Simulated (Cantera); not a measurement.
A freely propagating, adiabatic, planar premixed flame of C₂H₆ : O₂ : N₂ = 1 : 4.79 : 18 (molar parts), equivalence ratio 0.73, unburnt at 348 K and 9.10 bar; mixture-averaged transport, grid criteria slope 0.08 and curve 0.16, no radiation.

Model: GRI-Mech 3.0 (53 species, 325 reactions), integrated in Cantera. Burning velocities carry a grid error of a few per cent, more on coarse grids.

**Question.** What does this change do: O2 4.79 to 3.6 parts?

**Answer.** 
```csv
quantity,before,after
laminar burning velocity,15.9 cm/s,13.8 cm/s
thermal thickness,0.0981 mm,0.118 mm
peak x(CH₂CO),0.00103,0.000875
peak x(C₂H₄),0.00458,0.00477
peak x(HCO),7.91e-6,7.82e-6
```

**Question.** What does this change do: O2 4.79 to 6 parts?

**Answer.** 
```tsv
quantity	before	after
laminar burning velocity	15.9 cm/s	14.0 cm/s
thermal thickness	0.0981 mm	0.106 mm
peak x(CH₂CO)	0.00103	0.00109
peak x(C₂H₄)	0.00458	0.00443
peak x(HCO)	7.91e-6	5.16e-6
```

**Question.** What does this change do: inlet temperature 348 to 300 K?

**Answer.** 
```
quantity                     before      after
------------------------  ---------  ---------
laminar burning velocity  15.9 cm/s  12.0 cm/s
thermal thickness         0.0981 mm   0.108 mm
peak x(CH₂CO)               0.00103   0.000993
peak x(C₂H₄)                0.00458    0.00444
peak x(HCO)                 7.91e-6    6.64e-6
```
